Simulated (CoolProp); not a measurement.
A single-stage vapour-compression cycle with the fluid: evaporating at 224.15 K (dew point), condensing at 291.15 K (bubble point), superheat 0 K, subcooling 5 K, compressor efficiency 0.9, no pressure losses. The same conditions are run with several fluids, on thermodynamics alone (safety and materials aside).

The numbers come from the reference Helmholtz-energy equation of state of each fluid (R1234yf: Lemmon 2022; propylene: Lemmon 2013; R410A: Lemmon 2003; isobutene: Lemmon 2005; R507A: Lemmon 2003; R13: Platzer 1990) in CoolProp. The equations of Platzer and Polt are older, rougher fits. Blends and air are pseudo-pure fits.

### Question
Rank R1234yf, propylene, R410A, isobutene, R507A, R13 by cooling COP, highest first.

### Answer
isobutene (2.41), propylene (2.32), R410A (2.25), R1234yf (2.20), R507A (2.15), R13 (1.71)

```
fluid      pressure ratio  discharge temperature (K)  refrigerating effect (kJ/kg)  volumetric capacity (kJ/m³)
---------  --------------  -------------------------  ----------------------------  ---------------------------
R1234yf              14.2                      298.1                           113                          279
propylene            10.2                      324.7                           295                          656
R410A                12.0                      340.9                           180                          842
isobutene            18.0                      312.6                           293                          122
R507A                11.7                      308.1                           116                          585
R13                  6.99                      315.2                          62.5                         1720
```
